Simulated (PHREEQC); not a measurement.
Consider water at 87 °C with 6.9 mmol/kgw SrCl2, 4.8 mmol/kgw Na2SO4 and 27 mmol/kgw MgSO4. Closed to the air; pH follows from the charge balance.

All values are PHREEQC results (ion-association model, phreeqc.dat), not measurements.

Each row changes one thing in this solution. This is a speciation only: nothing precipitates in the calculation.

| case | pH | ionic strength (mol/kgw) | MgSO4 (mol/kgw) | SO4-2 (mol/kgw) | Mg+2 (mol/kgw) | Na+ (mol/kgw) | SI of Halite (NaCl) |
|---|---|---|---|---|---|---|---|
| as made | 6.12 | 0.0645 | 0.0168 | 0.0120 | 0.0102 | 0.00930 | -5.72 |
| diluted 100-fold with water | 6.21 | 0.00126 | 3.90e-5 | 0.000274 | 0.000231 | 9.58e-5 | -9.53 |
| SrCl2 replaced by FeCl2 at the same molality | 5.56 | 0.0632 | 0.0167 | 0.0117 | 0.0103 | 0.00931 | -5.72 |
| SrCl2 from 0.0069 to 0.00138 mol/kgw | 6.15 | 0.0512 | 0.0181 | 0.0128 | 0.00895 | 0.00926 | -6.40 |
| Na2SO4 from 0.0048 to 0.048 mol/kgw | 6.39 | 0.161 | 0.0206 | 0.0433 | 0.00644 | 0.0887 | -4.81 |
| SrCl2 from 0.0069 to 0.00069 mol/kgw | 6.16 | 0.0496 | 0.0182 | 0.0129 | 0.00878 | 0.00925 | -6.70 |
| SrCl2 from 0.0069 to 0.0345 mol/kgw | 6.03 | 0.141 | 0.0124 | 0.0106 | 0.0146 | 0.00940 | -5.08 |
| MgSO4 from 0.027 to 0.27 mol/kgw | 6.03 | 0.274 | 0.206 | 0.0641 | 0.0639 | 0.00874 | -5.86 |

Species that the database lacks are ignored. Some of these states are supersaturated (in Celestite, for instance). Constants without temperature data keep their 25 °C values here.
